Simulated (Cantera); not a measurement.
What does this Cantera script print?

```python
import numpy as np
import cantera as ct

gas = ct.Solution("gri30.yaml")
gas.TPX = 1200, 120000, {'C2H6': 0.013, 'O2': 0.0018, 'N2': 1}
reactor = ct.IdealGasConstPressureReactor(gas, energy="off", clone=False)
net = ct.ReactorNet([reactor])
net.rtol, net.atol = 1e-08, 1e-18
show = ['C2H6', 'O2', 'CH3', 'NO', 'H2O', 'NO2']
times = np.geomspace(3e-05, 200, 13)

steps = ct.SolutionArray(gas, extra=["t"])
rows = []
print(f"{'t/s':>10s}{'T/K':>9s}{'P/Pa':>11s}" + "".join(f"{s:>11s}" for s in show))
for t in times:
    while net.time < t:
        t_next = net.step()
        steps.append(gas.state, t=t_next)
    rows.append([np.interp(t, steps.t, y) for y in (steps.T, steps.P, *steps(*show).X.T)])
    print(f"{t:10.3e}{rows[-1][0]:9.1f}{rows[-1][1]:11.4g}" + "".join(f"{x:11.3e}" for x in rows[-1][2:]))
rate = np.gradient(steps.T, steps.t)
print("integrator steps:", len(steps.t))
if steps.T.max() > steps.T[0] + 200:
    print(f"time of steepest temperature rise: {steps.t[rate.argmax()]:.4e} s")
gas.TPX = 1200, 120000, {'C2H6': 0.013, 'O2': 0.0018, 'N2': 1}
gas.equilibrate("TP")
print(f"equilibrium (TP): T = {gas.T:.1f} K  " + "  ".join(f"{s} {gas[s].X[0]:.3e}" for s in show))
```

Result:

```
       t/s      T/K       P/Pa       C2H6         O2        CH3         NO        H2O        NO2
 3.000e-05   1200.0    1.2e+05  1.281e-02  1.774e-03  7.719e-07  1.026e-20  4.252e-10  1.395e-27
 1.111e-04   1200.0    1.2e+05  1.281e-02  1.774e-03  2.539e-06  9.175e-18  1.824e-08  1.487e-22
 4.116e-04   1200.0    1.2e+05  1.276e-02  1.772e-03  6.040e-06  1.240e-14  9.800e-07  2.214e-17
 1.524e-03   1200.0    1.2e+05  1.218e-02  1.746e-03  1.018e-05  1.491e-12  2.876e-05  4.606e-14
 5.646e-03   1200.0    1.2e+05  9.290e-03  1.580e-03  1.245e-05  1.495e-11  2.064e-04  6.725e-13
 2.091e-02   1200.0    1.2e+05  1.846e-03  5.801e-04  1.313e-05  1.847e-10  8.519e-04  1.376e-12
 7.746e-02   1200.0    1.2e+05  1.086e-04  5.528e-05  2.149e-06  1.935e-10  1.039e-03  2.571e-13
 2.869e-01   1200.0    1.2e+05  2.271e-05  8.294e-06  5.605e-07  1.660e-10  1.049e-03  5.911e-14
 1.063e+00   1200.0    1.2e+05  1.240e-05  6.832e-07  2.819e-07  1.561e-10  1.049e-03  5.047e-15
 3.936e+00   1200.0    1.2e+05  7.895e-06  2.470e-09  2.166e-07  1.395e-10  1.046e-03  1.491e-17
 1.458e+01   1200.0    1.2e+05  6.564e-06  1.864e-16  2.042e-07  9.261e-11  1.042e-03  2.318e-21
 5.400e+01   1200.0    1.2e+05  6.053e-06  1.124e-19  2.119e-07  2.342e-11  1.030e-03  5.963e-22
 2.000e+02   1200.0    1.2e+05  5.015e-06  7.313e-20  2.199e-07  4.436e-13  9.996e-04  1.178e-23
integrator steps: 1893
equilibrium (TP): T = 1200.0 K  C2H6 1.206e-06  O2 2.167e-30  CH3 1.368e-07  NO 6.966e-19  H2O 2.320e-09  NO2 4.129e-35
```

Model: GRI-Mech 3.0 (53 species, 325 reactions), integrated in Cantera. GRI-Mech 3.0 stops at C3 and has no aromatics, soot or wall deposition, so with more carbon than oxygen in the feed, carbon stays in small species such as C2H2 where larger ones or solid carbon would form.
